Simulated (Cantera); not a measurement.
A perfectly stirred reactor is fed with C₂H₄ : O₂ : N₂ = 0.71 : 5.17 : 19.4 (molar parts), at 1.00 bar; it is adiabatic with a 700 K inlet, and is followed from long to short residence time, starting on the burning branch (τ in s: 0.043, 0.019, 0.0081, 0.0035, 0.0015, 0.00066, 0.00028, 0.00012, 5.3e-05, 2.3e-05).

Cantera simulation using GRI-Mech 3.0 (53 species, 325 reactions); the numbers are that mechanism's predictions, not measurements. GRI-Mech 3.0 was tuned for natural gas; its chemistry of ethylene as a main component is partial and can be far from experiment.

**Question.** Predict: blow-out, bracketed by the residence times tried; x(C₂H₄) at τ = 43.0 ms; x(O₂) at τ = 43.0 ms; x(C₂H₂) at τ = 43.0 ms; x(CH₂) at τ = 43.0 ms; x(N₂O) at τ = 43.0 ms; x(C₂H₄) at τ = 0.660 ms; x(O₂) at τ = 0.660 ms; x(C₂H₂) at τ = 0.660 ms; x(CH₂) at τ = 0.660 ms; x(N₂O) at τ = 0.660 ms.

**Answer.** blow-out, bracketed by the residence times tried: burning at 0.120 ms, out at 53.0 µs
x(C₂H₄) at τ = 43.0 ms: 7.70e-6
x(O₂) at τ = 43.0 ms: 0.120
x(C₂H₂) at τ = 43.0 ms: 1.28e-6
x(CH₂) at τ = 43.0 ms: 1.56e-8
x(N₂O) at τ = 43.0 ms: 8.97e-7
x(C₂H₄) at τ = 0.660 ms: 8.93e-5
x(O₂) at τ = 0.660 ms: 0.122
x(C₂H₂) at τ = 0.660 ms: 4.22e-6
x(CH₂) at τ = 0.660 ms: 8.15e-7
x(N₂O) at τ = 0.660 ms: 5.15e-7
